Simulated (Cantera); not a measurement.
Reactions in the system C-O-Ti

Standard-state values (1 bar) from the NASA 1993 polynomials, evaluated with Cantera. Values are per mole of reaction as written; species without (g) are pure solids or liquids, kept so even where they would boil at 1 bar. TiO: taken at fixed stoichiometry.

4 TiO + CO2(g) ⇌ C + 2 Ti2O3

```json
[
 {"T (K)": "300", "ΔH° (kJ)": "-477.4", "ΔS° (J/K)": "-192.1", "ΔG° (kJ)": "-419.8", "log10 K": "73.10", "condensed phases": "TiO(s), C(graphite), Ti2O3(s)"},
 {"T (K)": "2548", "ΔH° (kJ)": "-430.0", "ΔS° (J/K)": "-148.0", "ΔG° (kJ)": "-53.0", "log10 K": "1.09", "condensed phases": "TiO(l), C(graphite), Ti2O3(l)"},
 {"T (K)": "2573", "ΔH° (kJ)": "-429.7", "ΔS° (J/K)": "-147.8", "ΔG° (kJ)": "-49.3", "log10 K": "1.00", "condensed phases": "TiO(l), C(graphite), Ti2O3(l)"},
 {"T (K)": "2598", "ΔH° (kJ)": "-429.4", "ΔS° (J/K)": "-147.8", "ΔG° (kJ)": "-45.6", "log10 K": "0.92", "condensed phases": "TiO(l), C(graphite), Ti2O3(l)"},
 {"T (K)": "2623", "ΔH° (kJ)": "-429.2", "ΔS° (J/K)": "-147.7", "ΔG° (kJ)": "-41.9", "log10 K": "0.83", "condensed phases": "TiO(l), C(graphite), Ti2O3(l)"},
 {"T (K)": "2648", "ΔH° (kJ)": "-428.9", "ΔS° (J/K)": "-147.6", "ΔG° (kJ)": "-38.2", "log10 K": "0.75", "condensed phases": "TiO(l), C(graphite), Ti2O3(l)"},
 {"T (K)": "2673", "ΔH° (kJ)": "-428.7", "ΔS° (J/K)": "-147.5", "ΔG° (kJ)": "-34.5", "log10 K": "0.67", "condensed phases": "TiO(l), C(graphite), Ti2O3(l)"},
 {"T (K)": "2698", "ΔH° (kJ)": "-428.4", "ΔS° (J/K)": "-147.4", "ΔG° (kJ)": "-30.8", "log10 K": "0.60", "condensed phases": "TiO(l), C(graphite), Ti2O3(l)"}
]
```
